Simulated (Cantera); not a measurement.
Feed: 1 mol NF3, a varied amount of SO2, 27 mol N2, held at 825 °C and 0.173 Torr.

Equilibrium computed with Cantera from the NASA thermochemical tables; the gas is ideal and each condensed phase is pure. Candidate condensed phases: S; 35 gas species. The tables' values for SOF2 are old estimates; treat these amounts as uncertain. Equilibrium is a limit: real reactors are often held back by kinetics, nucleation or transport.

x: gas mole fraction; nothing condenses.

| n(SO2) (mol) | x N2 | x F | x SO2F2 | x O2 |
|---|---|---|---|---|
| 0.01 | 0.903 | 0.0965 | 2.70e-7 | ___ |
| 0.017 | 0.904 | 0.0952 | 8.26e-7 | ___ |
| 0.03 | 0.905 | 0.0928 | 2.85e-6 | ___ |
| 0.051 | 0.908 | 0.0889 | 9.77e-6 | ___ |
| 0.087 | 0.912 | 0.0823 | 3.85e-5 | ___ |
| 0.15 | 0.919 | 0.0710 | 0.000199 | ___ |
| 0.26 | 0.929 | 0.0543 | 0.00137 | ___ |
| 0.45 | 0.938 | 0.0384 | 0.00694 | ___ |
| 0.77 | 0.942 | 0.0254 | 0.0200 | ___ |

Question: Fill in the missing entries.

Answer: 
- 0.01, x O2: 0.000326
- 0.017, x O2: 0.000556
- 0.03, x O2: 0.000982
- 0.051, x O2: 0.00167
- 0.087, x O2: 0.00284
- 0.15, x O2: 0.00481
- 0.26, x O2: 0.00740
- 0.45, x O2: 0.00837
- 0.77, x O2: 0.00631
